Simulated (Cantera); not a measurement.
Cantera with NASA thermochemical tables; ideal gases at 1 bar, condensed phases pure. Values are per mole of reaction as written; species without (g) are pure solids or liquids, kept so even where they would boil at 1 bar.

**Question.** Between 300 and 998 K, where is each reaction favourable under standard conditions?
- F(g) + HF(g) + K(g) ⇌ KHF₂

**Answer.** 
- F(g) + HF(g) + K(g) ⇌ KHF₂: ΔG° is -711 kJ at 300 K and -468 kJ at 998 K; it stays negative (K > 1). ΔH° is -790 kJ and ΔS° -322 J/K at 998 K.
